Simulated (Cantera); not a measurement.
Charge: 1 mol Si3N4, a varied amount of C, 0.044 mol N2, held at 0.0428 Torr.

Equilibrium computed with Cantera from the NASA thermochemical tables; the gas is ideal and each condensed phase is pure. Candidate condensed phases: C, Si, SiC, Si3N4; 20 gas species. Mutual solubility and eutectic melting of coexisting phases are not modelled. Kinetics and transport are ignored.

Question: What condenses at these points (T in K, n(C) in mol): (1900, 0.12); (2050, 0.36); (2150, 0.2); (2200, 0.61); (1950, 0.2); (2300, 0.45); (2200, 0.2)?

Answer: 
```tsv
T (K)	n(C) in mol	condensed phases	Si condensed (%)
1900	0.12	Si + SiC	79.2
2050	0.36	SiC	8.9
2150	0.2	gas only	0.0
2200	0.61	C	0.0
1950	0.2	Si + SiC	46.1
2300	0.45	gas only	0.0
2200	0.2	gas only	0.0
```
